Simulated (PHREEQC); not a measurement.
A made-up water analysis in mg/kgw, 40 °C, pH 6.34, pe 0.4: Na 0.00518; K 0.00574; Ca 0.0166; Mg 0.000959; Cl 0.0207; S(6) as SO4 0.0219; Alkalinity as HCO3 0.0145; Ba 0.00407; F 2.84e-05; Zn 0.000395; Br 0.000366; Mn(2) 3.02e-05.

Valence states are taken as typed.

Computed with PHREEQC (ion-association model, wateq4f.dat).

Each row changes one thing in this solution. Precipitation was switched off in this run.

| case | ionic strength (mol/kgw) | HCO3- (mol/kgw) | CO2 (mol/kgw) | CO3-2 (mol/kgw) | ZnOH+ (mol/kgw) | CaSO4 (mol/kgw) | SI of Barite (BaSO4) | SI of Zincite(c) (ZnO) |
|---|---|---|---|---|---|---|---|---|
| as made | 2.49e-6 | 6.33e-7 | 5.72e-7 | 8.35e-11 | 4.23e-11 | 2.12e-11 | -4.40 | -5.92 |
| Na from 0.00518 to 0.00259 mg/kgw | 2.44e-6 | 6.33e-7 | 5.72e-7 | 8.35e-11 | 4.23e-11 | 2.12e-11 | -4.40 | -5.92 |
| F from 2.84e-05 to 5.68e-05 mg/kgw | 2.49e-6 | 6.33e-7 | 5.72e-7 | 8.35e-11 | 4.23e-11 | 2.12e-11 | -4.40 | -5.92 |
| temperature from 40 to 35 °C at the same typed pH | 2.49e-6 | 6.50e-7 | 6.06e-7 | ___ | 2.99e-11 | 2.03e-11 | -4.35 | -6.16 |
| all concentrations times 3 at the same typed pH | ___ | 1.11e-6 | 1.00e-6 | ___ | ___ | 1.89e-10 | -3.46 | -5.44 |

Complete the blanks.


- temperature from 40 to 35 °C at the same typed pH, CO3-2 (mol/kgw): 8.00e-11
- all concentrations times 3 at the same typed pH, ionic strength (mol/kgw): 6.56e-6
- all concentrations times 3 at the same typed pH, CO3-2 (mol/kgw): 1.47e-10
- all concentrations times 3 at the same typed pH, ZnOH+ (mol/kgw): 1.27e-10

Constants without temperature data keep their 25 °C values here.
